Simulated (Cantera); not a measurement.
## Adiabatic ignition

An adiabatic, constant-volume homogeneous reactor starts with C₂H₄ : O₂ : N₂ = 1 : 1.76 : 6.64 (molar parts), at 1700 K and 0.217 atm.

Model: GRI-Mech 3.0 (53 species, 325 reactions), integrated in Cantera. GRI-Mech 3.0 was tuned for natural gas; its chemistry of ethylene as a main component is partial and can be far from experiment. Above 3000 K some thermodynamic fits are extrapolated.

```csv
t (s),T (K),P (bar),x C₂H₄,x O₂,x C₂H₂,x HO₂,x CO₂,x C₂H₆
2.00e-6,1700,0.220,0.106,0.187,1.74e-5,1.95e-8,2.08e-12,<1e-12
5.97e-6,1700,0.220,0.106,0.187,5.21e-5,2.69e-7,1.10e-10,<1e-12
1.78e-5,1699,0.220,0.106,0.187,0.000159,8.30e-6,1.05e-8,7.69e-11
5.33e-5,1943,0.261,0.0567,0.141,0.0101,0.00168,0.00161,1.44e-5
0.000159,3137,0.478,<1e-12,0.00285,<1e-12,1.90e-6,0.0242,<1e-12
0.000476,2998,0.461,<1e-12,0.00352,<1e-12,1.48e-6,0.0233,<1e-12
0.00142,2950,0.455,<1e-12,0.00362,<1e-12,1.30e-6,0.0229,<1e-12
0.00424,2948,0.454,<1e-12,0.00360,<1e-12,1.29e-6,0.0229,<1e-12
0.0127,2948,0.454,<1e-12,0.00360,<1e-12,1.29e-6,0.0229,<1e-12
0.0379,2948,0.454,<1e-12,0.00360,<1e-12,1.29e-6,0.0229,<1e-12
0.113,2948,0.454,<1e-12,0.00360,<1e-12,1.29e-6,0.0229,<1e-12
0.338,2948,0.454,<1e-12,0.00360,<1e-12,1.29e-6,0.0229,<1e-12
1.01,2948,0.454,<1e-12,0.00360,<1e-12,1.29e-6,0.0229,<1e-12
3.01,2948,0.454,<1e-12,0.00360,<1e-12,1.29e-6,0.0229,<1e-12
9.00,2948,0.454,<1e-12,0.00360,<1e-12,1.29e-6,0.0229,<1e-12
```
x: mole fraction; the columns are a selection and need not sum to one.

| Item | Value |
|---|---|
| time of steepest temperature rise | 62.9 µs |
| temperature at 9.00 s | 2948 K |
| equilibrium temperature | 2948 K |
| x(C₂H₄) at 9.00 s | <1e-12 (gas-phase equilibrium <1e-12) |
| x(O₂) at 9.00 s | 0.00360 (gas-phase equilibrium 0.00360) |
| x(C₂H₂) at 9.00 s | <1e-12 (gas-phase equilibrium <1e-12) |
